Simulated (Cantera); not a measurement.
What does this Cantera script print?

```python
import numpy as np
import cantera as ct

gas = ct.Solution("gri30.yaml")
gas.TPX = 1525, 550000, {'C2H4': 1, 'O2': 3.9, 'N2': 14.6}
reactor = ct.IdealGasReactor(gas, energy="on", clone=False)
net = ct.ReactorNet([reactor])
net.rtol, net.atol = 1e-08, 1e-16
show = ['C2H4', 'O2', 'CO2', 'O', 'CH4']
times = np.geomspace(2e-06, 9, 14)

steps = ct.SolutionArray(gas, extra=["t"])
rows = []
print(f"{'t/s':>10s}{'T/K':>9s}{'P/Pa':>11s}" + "".join(f"{s:>11s}" for s in show))
for t in times:
    while net.time < t:
        t_next = net.step()
        steps.append(gas.state, t=t_next)
    rows.append([np.interp(t, steps.t, y) for y in (steps.T, steps.P, *steps(*show).X.T)])
    print(f"{t:10.3e}{rows[-1][0]:9.1f}{rows[-1][1]:11.4g}" + "".join(f"{x:11.3e}" for x in rows[-1][2:]))
rate = np.gradient(steps.T, steps.t)
print("integrator steps:", len(steps.t))
if steps.T.max() > steps.T[0] + 200:
    print(f"time of steepest temperature rise: {steps.t[rate.argmax()]:.4e} s")
gas.TPX = 1525, 550000, {'C2H4': 1, 'O2': 3.9, 'N2': 14.6}
gas.equilibrate("UV")
print(f"equilibrium (UV): T = {gas.T:.1f} K  " + "  ".join(f"{s} {gas[s].X[0]:.3e}" for s in show))
```

Output:

```
       t/s      T/K       P/Pa       C2H4         O2        CO2          O        CH4
 2.000e-06   1525.0    5.5e+05  5.128e-02  2.000e-01  5.789e-11  4.464e-08  8.186e-09
 6.499e-06   1671.2  6.088e+05  3.571e-02  1.803e-01  7.956e-04  4.256e-04  4.552e-04
 2.112e-05   3061.6  1.142e+06  1.733e-22  5.382e-02  6.455e-02  9.690e-03  4.427e-15
 6.861e-05   3048.1  1.136e+06  1.746e-22  4.938e-02  6.483e-02  8.845e-03  4.558e-15
 2.229e-04   3036.6  1.131e+06  1.759e-22  4.595e-02  6.497e-02  8.218e-03  4.665e-15
 7.244e-04   3035.7  1.131e+06  1.760e-22  4.567e-02  6.499e-02  8.167e-03  4.674e-15
 2.354e-03   3035.7  1.131e+06  1.760e-22  4.567e-02  6.499e-02  8.167e-03  4.674e-15
 7.648e-03   3035.7  1.131e+06  1.760e-22  4.567e-02  6.499e-02  8.167e-03  4.674e-15
 2.485e-02   3035.7  1.131e+06  1.760e-22  4.567e-02  6.499e-02  8.167e-03  4.674e-15
 8.074e-02   3035.7  1.131e+06  1.760e-22  4.567e-02  6.499e-02  8.167e-03  4.674e-15
 2.624e-01   3035.7  1.131e+06  1.760e-22  4.567e-02  6.499e-02  8.167e-03  4.674e-15
 8.525e-01   3035.7  1.131e+06  1.760e-22  4.567e-02  6.499e-02  8.167e-03  4.674e-15
 2.770e+00   3035.7  1.131e+06  1.760e-22  4.567e-02  6.499e-02  8.167e-03  4.674e-15
 9.000e+00   3035.7  1.131e+06  1.760e-22  4.567e-02  6.499e-02  8.167e-03  4.674e-15
integrator steps: 1782
time of steepest temperature rise: 7.4510e-06 s
equilibrium (UV): T = 3035.7 K  C2H4 2.006e-22  O2 4.567e-02  CO2 6.499e-02  O 8.167e-03  CH4 6.358e-15
```

Model: GRI-Mech 3.0 (53 species, 325 reactions), integrated in Cantera. GRI-Mech 3.0 was tuned for natural gas; its chemistry of ethylene as a main component is partial and can be far from experiment. Above 3000 K some thermodynamic fits are extrapolated.
